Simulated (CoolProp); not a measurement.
Isopentane at 293.15 K and 8.04 MPa is throttled through a valve to 4.06 MPa with no heat exchange. Each further row changes one setting.

Model: reference Helmholtz-energy equation of state, Lemmon 2006, in CoolProp. It is a short technical equation, of lower accuracy than the large ones.

```
case                      temperature change (K)  final density (kg/m³)
------------------------  ----------------------  ---------------------
as stated                                   +1.6                    624
outlet pressure 1.22 MPa                    +2.7                    619
outlet pressure 5.28 MPa                    +1.1                    626
```
